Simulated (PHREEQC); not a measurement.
PHREEQC input (ion-association model, phreeqc.dat):

```
SOLUTION 1
  temp 25
  units mmol/kgw
  pH 3.32
  pe 10.2
  Na 6.36
  K 0.257
  Ca 17
  Mg 0.0396
  Cl 5.03 charge
  S(6) 9.4
  Sr 0.036
  Li 0.954
END
```

Output (species under 1e-12 mol/kgw left out):

```
Initial solution 1.

-----------------------------Solution composition------------------------------

	Elements           Molality       Moles

	Ca                1.700e-02   1.700e-02
	Cl                2.365e-02   2.365e-02  Charge balance
	K                 2.570e-04   2.570e-04
	Li                9.540e-04   9.540e-04
	Mg                3.960e-05   3.960e-05
	Na                6.360e-03   6.360e-03
	S(6)              9.400e-03   9.400e-03
	Sr                3.600e-05   3.600e-05

----------------------------Description of solution----------------------------

                                       pH  =   3.320
                                       pe  =  10.200
    Specific Conductance (µS/cm,  25°C)  = 4034
                        Density (g/cm³)  =   0.99932
                               Volume (L)  =   1.00327
                        Activity of water  =   0.999
                 Ionic strength (mol/kgw)  =   5.613e-02
                       Mass of water (kg)  =   1.000e+00
                 Total alkalinity (eq/kg)  =  -7.305e-04
                       Temperature (°C)  =  25.00
                  Electrical balance (eq)  =  -6.539e-14
 Percent error, 100*(Cat-|An|)/(Cat+|An|)  =  -0.00
                               Iterations  =   7
                                  Total H  = 1.110132e+02
                                  Total O  = 5.554382e+01

----------------------------Distribution of species----------------------------

                                               Log       Log       Log    mole V
   Species          Molality    Activity  Molality  Activity     Gamma  cm³/mol

   H+              5.637e-04   4.786e-04    -3.249    -3.320    -0.071      0.00
   OH-             2.629e-11   2.113e-11   -10.580   -10.675    -0.095     -3.85
   H2O             5.551e+01   9.991e-01     1.744    -0.000     0.000     18.07
Ca            1.700e-02
   Ca+2            1.394e-02   6.393e-03    -1.856    -2.194    -0.339    -17.59
   CaSO4           3.043e-03   3.083e-03    -2.517    -2.511     0.006      7.50
   CaHSO4+         1.191e-05   9.699e-06    -4.924    -5.013    -0.089     (0)
   CaOH+           2.719e-12   2.215e-12   -11.566   -11.655    -0.089     (0)
Cl            2.365e-02
   Cl-             2.365e-02   1.908e-02    -1.626    -1.719    -0.093     18.27
K             2.570e-04
   K+              2.523e-04   2.031e-04    -3.598    -3.692    -0.094      9.18
   KSO4-           4.708e-06   3.870e-06    -5.327    -5.412    -0.085     34.30
Li            9.540e-04
   Li+             9.427e-04   7.799e-04    -3.026    -3.108    -0.082     -1.22
   LiSO4-          1.128e-05   9.231e-06    -4.948    -5.035    -0.087     (0)
Mg            3.960e-05
   Mg+2            3.057e-05   1.439e-05    -4.515    -4.842    -0.327    -21.29
   MgSO4           9.030e-06   9.147e-06    -5.044    -5.039     0.006      5.84
Na            6.360e-03
   Na+             6.275e-03   5.135e-03    -2.202    -2.289    -0.087     -1.19
   NaSO4-          8.488e-05   6.978e-05    -4.071    -4.156    -0.085     15.57
S(6)          9.400e-03
   SO4-2           6.073e-03   2.712e-03    -2.217    -2.567    -0.350     15.29
   CaSO4           3.043e-03   3.083e-03    -2.517    -2.511     0.006      7.50
   HSO4-           1.549e-04   1.262e-04    -3.810    -3.899    -0.089     40.47
   NaSO4-          8.488e-05   6.978e-05    -4.071    -4.156    -0.085     15.57
   CaHSO4+         1.191e-05   9.699e-06    -4.924    -5.013    -0.089     (0)
   LiSO4-          1.128e-05   9.231e-06    -4.948    -5.035    -0.087     (0)
   MgSO4           9.030e-06   9.147e-06    -5.044    -5.039     0.006      5.84
   SrSO4           6.984e-06   7.075e-06    -5.156    -5.150     0.006     24.24
   KSO4-           4.708e-06   3.870e-06    -5.327    -5.412    -0.085     34.30
Sr            3.600e-05
   Sr+2            2.902e-05   1.338e-05    -4.537    -4.874    -0.336    -17.27
   SrSO4           6.984e-06   7.075e-06    -5.156    -5.150     0.006     24.24

------------------------------Saturation indices-------------------------------

  Phase               SI** log IAP   log K(298 K,   1 atm)

  Celestite        -0.78     -7.44   -6.66  SrSO4
  Gypsum           -0.18     -4.76   -4.58  CaSO4:2H2O
  H2(g)           -27.09    -30.19   -3.10  H2
  H2O(g)           -1.50     -0.00    1.50  H2O
  Halite           -5.58     -4.01    1.57  NaCl
  O2(g)           -29.11    -32.00   -2.89  O2
  Sylvite          -6.31     -5.41    0.90  KCl

**For a gas, SI = log10(fugacity). Fugacity = pressure * phi / 1 atm.
  For ideal gases, phi = 1.
```

No solid was allowed to form. Complexes and solids missing from the database can't appear. Rows of some solids may be left out of the saturation table.
